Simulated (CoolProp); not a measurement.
A single-stage vapour-compression cycle with the fluid: evaporating at 319.15 K (dew point), condensing at 354.15 K (bubble point), superheat 2 K, subcooling 5 K, compressor efficiency 0.75, no pressure losses. The same conditions are run with several fluids, on thermodynamics alone (safety and materials aside).

Values from CoolProp's reference Helmholtz-energy equation of state of each fluid (cis-2-butene: Lemmon 2005; propyne: Polt 1992; isobutene: Lemmon 2005; R365MFC: Lemmon 2016; neopentane: Lemmon 2006; acetone: Lemmon 2006). The equations of Platzer and Polt are older, rougher fits.

| fluid | cooling COP | pressure ratio | discharge temperature (K) | refrigerating effect (kJ/kg) | volumetric capacity (kJ/m³) |
|---|---|---|---|---|---|
| cis-2-butene | 6.00 | 2.38 | 361.1 | 299 | 2790 |
| propyne | 5.79 | 2.23 | 371.4 | 354 | 6470 |
| isobutene | 5.79 | 2.27 | 357.6 | 259 | 3440 |
| R365MFC | 5.96 | 2.91 | 354.2 | 144 | 1040 |
| neopentane | 5.72 | 2.36 | 354.1 | 212 | 2030 |
| acetone | 6.36 | 3.13 | 374.2 | 448 | 720 |

The compression ends wet for: R365MFC; neopentane.
